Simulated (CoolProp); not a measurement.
The fluid at 208.83 K and 0.413 MPa is throttled through a valve to 0.225 MPa with no heat exchange. The same conditions are run with several fluids, on thermodynamics alone (safety and materials aside).

Values from CoolProp's reference Helmholtz-energy equation of state of each fluid (acetone: Lemmon 2006; n-butane: Bücker 2006; R134a: Tillner-Roth 1994; R1336mzz(E): Akasaka 2023; vinyl chloride: Thol 2022).

Q: Rank acetone, n-butane, R134a, R1336mzz(E), vinyl chloride by final density (kg/m³), highest first.

A: R1336mzz(E) (1560), R134a (1490), vinyl chloride (1060), acetone (881), n-butane (666)
